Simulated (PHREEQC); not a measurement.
PHREEQC input (ion-association model, wateq4f.dat):

```
SOLUTION 1
  temp 20
  units mg/L
  pH 2.91
  pe 11.3
  Na 105
  K 39
  Ca 111
  Mg 57.3
  Cl 39.9
  S(6) 1460 as SO4
  Al 5.67
  Mn(2) 2.97
  Li 0.0162
  Fe(3) 173
END
```

Output (species under 1e-12 mol/kgw left out):

```
Initial solution 1.

-----------------------------Solution composition------------------------------

	Elements           Molality       Moles

	Al                2.106e-04   2.106e-04
	Ca                2.775e-03   2.775e-03
	Cl                1.128e-03   1.128e-03
	Fe(3)             3.104e-03   3.104e-03
	K                 9.994e-04   9.994e-04
	Li                2.339e-06   2.339e-06
	Mg                2.362e-03   2.362e-03
	Mn(2)             5.417e-05   5.417e-05
	Na                4.576e-03   4.576e-03
	S(6)              1.523e-02   1.523e-02

----------------------------Description of solution----------------------------

                                       pH  =   2.910
                                       pe  =  11.300
                        Activity of water  =   1.000
                 Ionic strength (mol/kgw)  =   3.340e-02
                       Mass of water (kg)  =   1.000e+00
                 Total alkalinity (eq/kg)  =  -7.864e-03
                       Temperature (°C)  =  20.00
                  Electrical balance (eq)  =  -4.026e-03
 Percent error, 100*(Cat-|An|)/(Cat+|An|)  = -10.36
                               Iterations  =  10
                                  Total H  = 1.110149e+02
                                  Total O  = 5.556754e+01

----------------------------Distribution of species----------------------------

                                               Log       Log       Log    mole V
   Species          Molality    Activity  Molality  Activity     Gamma  cm³/mol

   H+              1.413e-03   1.230e-03    -2.850    -2.910    -0.060      0.00
   OH-             6.577e-12   5.516e-12   -11.182   -11.258    -0.076     (0)
   H2O             5.551e+01   9.995e-01     1.744    -0.000     0.000     18.05
Al            2.106e-04
   AlSO4+          1.556e-04   1.315e-04    -3.808    -3.881    -0.073     (0)
   Al+3            3.091e-05   8.905e-06    -4.510    -5.050    -0.541     (0)
   Al(SO4)2-       2.397e-05   2.027e-05    -4.620    -4.693    -0.073     (0)
   AlOH+2          9.842e-08   5.173e-08    -7.007    -7.286    -0.279     (0)
   AlHSO4+2        2.700e-08   1.377e-08    -7.569    -7.861    -0.292     (0)
   Al(OH)2+        2.468e-10   2.101e-10    -9.608    -9.678    -0.070     (0)
Ca            2.775e-03
   Ca+2            1.851e-03   9.734e-04    -2.733    -3.012    -0.279     (0)
   CaSO4           9.171e-04   9.241e-04    -3.038    -3.034     0.003     (0)
   CaHSO4+         7.427e-06   6.277e-06    -5.129    -5.202    -0.073     (0)
Cl            1.128e-03
   Cl-             1.126e-03   9.452e-04    -2.949    -3.024    -0.076     (0)
   FeCl+2          1.891e-06   9.824e-07    -5.723    -6.008    -0.285     (0)
   MnCl+           9.187e-08   7.799e-08    -7.037    -7.108    -0.071     (0)
   FeCl2+          5.766e-09   4.873e-09    -8.239    -8.312    -0.073     (0)
   MnCl2           3.193e-11   3.218e-11   -10.496   -10.492     0.003     (0)
Fe(3)         3.104e-03
   FeSO4+          2.329e-03   1.977e-03    -2.633    -2.704    -0.071     (0)
   FeOH+2          3.027e-04   1.572e-04    -3.519    -3.803    -0.285     (0)
   Fe(SO4)2-       2.503e-04   2.116e-04    -3.602    -3.675    -0.073     (0)
   Fe+3            1.404e-04   4.044e-05    -3.853    -4.393    -0.541     (0)
   Fe(OH)2+        4.097e-05   3.488e-05    -4.388    -4.457    -0.070     (0)
   FeHSO4+2        1.284e-05   6.550e-06    -4.891    -5.184    -0.292     (0)
   Fe2(OH)2+4      1.212e-05   8.211e-07    -4.916    -6.086    -1.169     (0)
   FeCl+2          1.891e-06   9.824e-07    -5.723    -6.008    -0.285     (0)
   Fe3(OH)4+5      6.423e-07   9.567e-09    -6.192    -8.019    -1.827     (0)
   FeCl2+          5.766e-09   4.873e-09    -8.239    -8.312    -0.073     (0)
   Fe(OH)3         2.903e-09   2.925e-09    -8.537    -8.534     0.003     (0)
K             9.994e-04
   K+              9.687e-04   8.134e-04    -3.014    -3.090    -0.076     (0)
   KSO4-           3.065e-05   2.610e-05    -4.514    -4.583    -0.070     (0)
Li            2.339e-06
   Li+             2.289e-06   1.957e-06    -5.640    -5.708    -0.068     (0)
   LiSO4-          5.022e-08   4.263e-08    -7.299    -7.370    -0.071     (0)
Mg            2.362e-03
   Mg+2            1.528e-03   8.182e-04    -2.816    -3.087    -0.271     (0)
   MgSO4           8.331e-04   8.395e-04    -3.079    -3.076     0.003     (0)
   MgOH+           1.777e-12   1.525e-12   -11.750   -11.817    -0.067     (0)
Mn(2)         5.417e-05
   Mn+2            3.789e-05   2.026e-05    -4.421    -4.693    -0.272     (0)
   MnSO4           1.619e-05   1.631e-05    -4.791    -4.788     0.003     (0)
   MnCl+           9.187e-08   7.799e-08    -7.037    -7.108    -0.071     (0)
   MnCl2           3.193e-11   3.218e-11   -10.496   -10.492     0.003     (0)
Na            4.576e-03
   Na+             4.469e-03   3.786e-03    -2.350    -2.422    -0.072     (0)
   NaSO4-          1.077e-04   9.166e-05    -3.968    -4.038    -0.070     (0)
S(6)          1.523e-02
   SO4-2           9.637e-03   4.990e-03    -2.016    -2.302    -0.286     (0)
   FeSO4+          2.329e-03   1.977e-03    -2.633    -2.704    -0.071     (0)
   CaSO4           9.171e-04   9.241e-04    -3.038    -3.034     0.003     (0)
   MgSO4           8.331e-04   8.395e-04    -3.079    -3.076     0.003     (0)
   HSO4-           6.342e-04   5.364e-04    -3.198    -3.271    -0.073     (0)
   Fe(SO4)2-       2.503e-04   2.116e-04    -3.602    -3.675    -0.073     (0)
   AlSO4+          1.556e-04   1.315e-04    -3.808    -3.881    -0.073     (0)
   NaSO4-          1.077e-04   9.166e-05    -3.968    -4.038    -0.070     (0)
   KSO4-           3.065e-05   2.610e-05    -4.514    -4.583    -0.070     (0)
   Al(SO4)2-       2.397e-05   2.027e-05    -4.620    -4.693    -0.073     (0)
   MnSO4           1.619e-05   1.631e-05    -4.791    -4.788     0.003     (0)
   FeHSO4+2        1.284e-05   6.550e-06    -4.891    -5.184    -0.292     (0)
   CaHSO4+         7.427e-06   6.277e-06    -5.129    -5.202    -0.073     (0)
   LiSO4-          5.022e-08   4.263e-08    -7.299    -7.370    -0.071     (0)
   AlHSO4+2        2.700e-08   1.377e-08    -7.569    -7.861    -0.292     (0)

------------------------------Saturation indices-------------------------------

  Phase               SI** log IAP   log K(293 K,   1 atm)

  Al(OH)3(a)       -7.45      3.68   11.13  Al(OH)3
  AlumK            -7.49    -12.75   -5.26  KAl(SO4)2:12H2O
  Alunite          -4.61     -5.39   -0.77  KAl3(SO4)2(OH)6
  Basaluminite    -16.11      6.59   22.70  Al4(OH)10SO4
  Birnessite      -14.05     29.55   43.60  MnO2
  Boehmite         -5.26      3.68    8.94  AlOOH
  Brucite         -14.45      2.73   17.18  Mg(OH)2
  Diaspore         -3.51      3.68    7.19  AlOOH
  Epsomite         -3.22     -5.39   -2.18  MgSO4:7H2O
  Fe(OH)2.7Cl.3     5.60      2.56   -3.04  Fe(OH)2.7Cl0.3
  Fe(OH)3(a)       -0.55      4.34    4.89  Fe(OH)3
  Gibbsite         -4.72      3.68    8.40  Al(OH)3
  Goethite          5.16      4.34   -0.82  FeOOH
  Gypsum           -0.73     -5.31   -4.58  CaSO4:2H2O
  H2(g)           -28.42    -31.55   -3.13  H2
  H2O(g)           -1.64     -0.00    1.64  H2O
  Halite           -7.02     -5.45    1.57  NaCl
  Hausmannite     -30.49     31.80   62.29  Mn3O4
  Hematite         12.30      8.67   -3.62  Fe2O3
  Jarosite(ss)      6.47     -3.36   -9.83  (K0.77Na0.03H0.2)Fe3(SO4)2(OH)6
  Jarosite-K        5.40     -3.41   -8.82  KFe3(SO4)2(OH)6
  Jarosite-Na       2.08     -2.75   -4.83  NaFe3(SO4)2(OH)6
  JarositeH         1.47     -3.23   -4.70  (H3O)Fe3(SO4)2(OH)6
  Jurbanite        -1.21     -4.44   -3.23  AlOHSO4
  Maghemite         2.29      8.67    6.39  Fe2O3
  Manganite       -10.00     15.34   25.34  MnOOH
  Mirabilite       -5.80     -7.15   -1.35  Na2SO4:10H2O
  MnCl2:4H2O      -13.24    -10.74    2.49  MnCl2:4H2O
  MnSO4            -9.86     -7.00    2.86  MnSO4
  Nsutite         -13.02     29.55   42.56  MnO2
  O2(g)           -28.07    -30.93   -2.85  O2
  Portlandite     -20.38      2.81   23.19  Ca(OH)2
  Pyrochroite     -14.07      1.13   15.20  Mn(OH)2
  Pyrolusite      -12.65     29.55   42.19  MnO2
  Thenardite       -6.97     -7.15   -0.17  Na2SO4

**For a gas, SI = log10(fugacity). Fugacity = pressure * phi / 1 atm.
  For ideal gases, phi = 1.
```

Precipitation was switched off in this run. The solution is supersaturated, for example in Jarosite-K, Jarosite-Na, so a real one may precipitate; this is no full list. Complexes and solids missing from the database can't appear. Rows of some solids may be left out of the saturation table.
